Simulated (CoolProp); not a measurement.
A single-stage vapour-compression cycle with the fluid: evaporating at 221.15 K (dew point), condensing at 250.15 K (bubble point), superheat 0 K, subcooling 2 K, compressor efficiency 0.75, no pressure losses. The same conditions are run with several fluids, on thermodynamics alone (safety and materials aside).

Values from CoolProp's reference Helmholtz-energy equation of state of each fluid (R142b: Lemmon 2006; R507A: Lemmon 2003; carbonyl sulfide: Lemmon 2006; R134a: Tillner-Roth 1994; hydrogen chloride: Thol 2018; R1234ze(E): Thol 2016). Blends and air are pseudo-pure fits.

| fluid | cooling COP | pressure ratio | discharge temperature (K) | refrigerating effect (kJ/kg) | volumetric capacity (kJ/m³) |
|---|---|---|---|---|---|
| R142b | 5.27 | 4.67 | 277.3 | 214 | 141 |
| R507A | 5.14 | 3.60 | 267.7 | 166 | 727 |
| carbonyl sulfide | 5.15 | 3.30 | 305.4 | 278 | 867 |
| R134a | 5.22 | 4.45 | 274.6 | 199 | 294 |
| hydrogen chloride | 4.92 | 2.77 | 313.2 | 357 | 3760 |
| R1234ze(E) | 5.21 | 4.57 | 266.7 | 180 | 209 |
